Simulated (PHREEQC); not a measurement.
0.22 g of hydrous ferric oxide (600 m²/g; 0.2 weak and 0.005 strong sites per Fe, Dzombak-Morel constants, diffuse double layer) in 1 kg of water with 0.001 mol/kgw of an inert sodium salt and 0.0028 mmol/kgw NaAsO2, 0.38 mmol/kgw H3BO3 and 0.0037 mmol/kgw NaH2PO4, at 25 °C; the pH is set by adding NaOH or the inert anion's acid. No oxygen is let in. No CO2 enters from the air. No solid was allowed to form.

Computed with PHREEQC (ion-association model, wateq4f.dat).

| pH | As sorbed (%) | B sorbed (%) | P sorbed (%) | surface charge σ (C/m²) | surface potential ψ (mV) |
|---|---|---|---|---|---|
| 3 | 97.4 | 0.1 | 100.0 | 0.252 | 232 |
| 3.5 | 98.4 | 0.1 | 100.0 | 0.174 | 224 |
| 4 | 98.7 | 0.1 | 100.0 | [?] | 209 |
| 4.5 | 98.9 | 0.1 | 100.0 | 0.078 | [?] |
| 5 | 98.9 | 0.2 | 100.0 | 0.050 | 168 |
| 5.5 | 99.0 | 0.2 | 100.0 | 0.031 | 144 |
| 6 | 99.0 | 0.2 | 100.0 | 0.018 | 118 |
| 6.5 | 99.0 | 0.2 | 100.0 | 0.011 | 91 |
| 7 | 99.0 | 0.2 | 100.0 | 0.006 | 63 |
| 7.5 | 98.9 | 0.2 | 99.9 | 0.003 | 34 |
| 8 | 98.9 | 0.1 | 99.3 | [?] | 5 |
| 8.5 | 98.7 | 0.1 | 94.0 | -0.002 | -24 |
| 9 | 98.2 | 0.1 | 63.8 | -0.005 | -52 |
| 9.5 | [?] | 0.1 | 16.9 | -0.010 | [?] |
| 10 | 92.0 | 0.0 | [?] | -0.018 | -107 |
| 10.5 | [?] | 0.0 | [?] | -0.032 | -132 |
| 11 | 54.9 | 0.0 | 0.0 | -0.058 | -154 |

**Question.** Fill in the missing entries.

**Answer.** 
- 4, surface charge σ (C/m²): 0.118
- 4.5, surface potential ψ (mV): 190
- 8, surface charge σ (C/m²): 0.000
- 9.5, As sorbed (%): 96.7
- 9.5, surface potential ψ (mV): -80
- 10, P sorbed (%): 2.3
- 10.5, As sorbed (%): 79.6
- 10.5, P sorbed (%): 0.3

Complexes and solids missing from the database can't appear. H3PO4, which wateq4f.dat lacks, is added to it with the constant of phreeqc.dat. The oxide is taken as insoluble; below pH 4 it would dissolve.
